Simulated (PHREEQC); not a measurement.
Na2CO3 is added in steps, without added water, to 1 kg of water holding 0.00055 mol/kgw H3AsO4 and 0.035 mol/kgw HCl, at 25 °C. Oxygen alone is held at its pressure in air (log pO2 = -0.68). CO2 from the air is kept out. Only these solids could form: Halite, Nahcolite, Natron.

Base run: PHREEQC, ion-association model, wateq4f.dat. Each further column changes one thing. The table gives HAsO4-2 (mol/kgw).

| Na2CO3 added (mol) | base | HCl from 0.035 to 0.07 mol/kgw | H3AsO4 from 0.00055 to 0.000605 mol/kgw | H3AsO4 from 0.00055 to 5.5e-05 mol/kgw | no solid may form |
|---|---|---|---|---|---|
| 0 | 3.46e-10 | 1.22e-10 | 3.80e-10 | 3.47e-11 | 3.46e-10 |
| 0.0057 | 7.01e-10 | 1.71e-10 | 7.71e-10 | ? | 7.01e-10 |
| 0.0114 | 2.13e-9 | 2.57e-10 | 2.34e-9 | 2.18e-10 | 2.13e-9 |
| 0.01995 | 3.16e-5 | ? | 3.42e-5 | 3.63e-6 | 3.16e-5 |
| 0.02565 | 0.000143 | 1.34e-9 | 0.000156 | 1.54e-5 | 0.000143 |
| 0.03135 | 0.000317 | 5.80e-9 | 0.000346 | 3.45e-5 | 0.000317 |
| 0.03705 | 0.000533 | 1.34e-5 | 0.000585 | 5.39e-5 | 0.000533 |
| 0.0456 | 0.000541 | 9.10e-5 | 0.000595 | 5.40e-5 | 0.000541 |
| 0.0513 | 0.000537 | ? | 0.000591 | 5.36e-5 | 0.000537 |
| 0.057 | 0.000534 | 0.000239 | 0.000587 | 5.33e-5 | 0.000534 |

What belongs in the gaps?


- 0.0057, H3AsO4 from 0.00055 to 5.5e-05 mol/kgw: 7.06e-11
- 0.01995, HCl from 0.035 to 0.07 mol/kgw: 5.83e-10
- 0.0513, HCl from 0.035 to 0.07 mol/kgw: 0.000157
